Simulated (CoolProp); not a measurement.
A single-stage vapour-compression cycle with the fluid: evaporating at 297.15 K (dew point), condensing at 327.15 K (bubble point), superheat 8 K, subcooling 0 K, compressor efficiency 0.65, no pressure losses. The same conditions are run with several fluids, on thermodynamics alone (safety and materials aside).

The numbers come from the reference Helmholtz-energy equation of state of each fluid (R507A: Lemmon 2003; vinyl chloride: Thol 2022; R21: Platzer 1990; tetrahydrofuran: Fiedler 2023; 1-butene: Lemmon 2005; R1336mzz(E): Akasaka 2023) in CoolProp. The equations of Platzer and Polt are older, rougher fits. Blends and air are pseudo-pure fits.

| fluid | cooling COP | pressure ratio | discharge temperature (K) | refrigerating effect (kJ/kg) | volumetric capacity (kJ/m³) |
|---|---|---|---|---|---|
| R507A | 4.44 | 2.07 | 343.9 | 96.7 | 6040 |
| vinyl chloride | 5.72 | 2.25 | 364.0 | 284 | 2870 |
| R21 | 5.80 | 2.52 | ___ | 204 | 1530 |
| tetrahydrofuran | 5.96 | ___ | 361.9 | 402 | 238 |
| 1-butene | 5.63 | 2.28 | 343.8 | 303 | 2090 |
| R1336mzz(E) | 5.43 | ___ | 335.4 | 114 | 1480 |

Problem. Complete the blanks.

Solution. 
- R21, discharge temperature (K): 364.9
- tetrahydrofuran, pressure ratio: 3.27
- R1336mzz(E), pressure ratio: 2.59
